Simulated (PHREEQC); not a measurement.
PHREEQC input (ion-association model, wateq4f.dat):

```
SOLUTION 1
  temp 25
  units mol/kgw
  pH 7 charge
  Cl 0.0114
  Mg 0.0057
  C(4) 0.3
  Na 0.3
END
```

Output (species under 1e-08 mol/kgw left out):

```
Initial solution 1.

-----------------------------Solution composition------------------------------

	Elements           Molality       Moles

	C(4)              3.000e-01   3.000e-01
	Cl                1.140e-02   1.140e-02
	Mg                5.700e-03   5.700e-03
	Na                3.000e-01   3.000e-01

----------------------------Description of solution----------------------------

                                       pH  =   7.838      Charge balance
                                       pe  =   4.000
                        Activity of water  =   0.990
                 Ionic strength (mol/kgw)  =   2.892e-01
                       Mass of water (kg)  =   1.000e+00
                 Total alkalinity (eq/kg)  =   3.000e-01
                       Total CO2 (mol/kg)  =   3.000e-01
                       Temperature (°C)  =  25.00
                  Electrical balance (eq)  =   9.782e-16
 Percent error, 100*(Cat-|An|)/(Cat+|An|)  =   0.00
                               Iterations  =  10
                                  Total H  = 1.113006e+02
                                  Total O  = 5.640030e+01

----------------------------Distribution of species----------------------------

                                               Log       Log       Log    mole V
   Species          Molality    Activity  Molality  Activity     Gamma  cm³/mol

   OH-             1.009e-06   6.829e-07    -5.996    -6.166    -0.169     (0)
   H+              1.852e-08   1.451e-08    -7.732    -7.838    -0.106      0.00
   H2O             5.551e+01   9.900e-01     1.744    -0.004     0.000     18.07
C(4)          3.000e-01
   HCO3-           2.652e-01   1.920e-01    -0.576    -0.717    -0.140     (0)
   NaHCO3          2.028e-02   2.167e-02    -1.693    -1.664     0.029     (0)
   CO2             5.919e-03   6.327e-03    -2.228    -2.199     0.029     (0)
   NaCO3-          3.204e-03   2.319e-03    -2.494    -2.635    -0.140     (0)
   MgHCO3+         2.664e-03   1.840e-03    -2.574    -2.735    -0.161     (0)
   CO3-2           2.260e-03   6.204e-04    -2.646    -3.207    -0.561     (0)
   MgCO3           4.537e-04   4.849e-04    -3.343    -3.314     0.029     (0)
Cl            1.140e-02
   Cl-             1.140e-02   7.794e-03    -1.943    -2.108    -0.165     (0)
Mg            5.700e-03
   MgHCO3+         2.664e-03   1.840e-03    -2.574    -2.735    -0.161     (0)
   Mg+2            2.582e-03   8.191e-04    -2.588    -3.087    -0.499     (0)
   MgCO3           4.537e-04   4.849e-04    -3.343    -3.314     0.029     (0)
   MgOH+           2.722e-07   2.029e-07    -6.565    -6.693    -0.128     (0)
Na            3.000e-01
   Na+             2.765e-01   2.008e-01    -0.558    -0.697    -0.139     (0)
   NaHCO3          2.028e-02   2.167e-02    -1.693    -1.664     0.029     (0)
   NaCO3-          3.204e-03   2.319e-03    -2.494    -2.635    -0.140     (0)

------------------------------Saturation indices-------------------------------

  Phase               SI** log IAP   log K(298 K,   1 atm)

  Brucite          -4.26     12.58   16.84  Mg(OH)2
  CO2(g)           -0.73     -2.20   -1.47  CO2
  H2(g)           -23.68    -26.83   -3.15  H2
  H2O(g)           -1.51     -0.00    1.51  H2O
  Halite           -4.39     -2.81    1.58  NaCl
  Magnesite         1.74     -6.29   -8.03  MgCO3
  Nahcolite        -0.87     -1.41   -0.55  NaHCO3
  Natron           -3.33     -4.65   -1.31  Na2CO3:10H2O
  O2(g)           -35.84    -38.74   -2.89  O2
  Thermonatrite    -4.73     -4.61    0.12  Na2CO3:H2O
  Trona            -5.23     -6.02   -0.80  NaHCO3:Na2CO3:2H2O

**For a gas, SI = log10(fugacity). Fugacity = pressure * phi / 1 atm.
  For ideal gases, phi = 1.
```

No solid was allowed to form. The solution is supersaturated, for example in Magnesite (slow to form), so a real one may precipitate; this is no full list. Rows of some solids may be left out of the saturation table. The pe isn't typed and stays at its default of 4, so the indices of metals, sulfur and redox gases mean little.
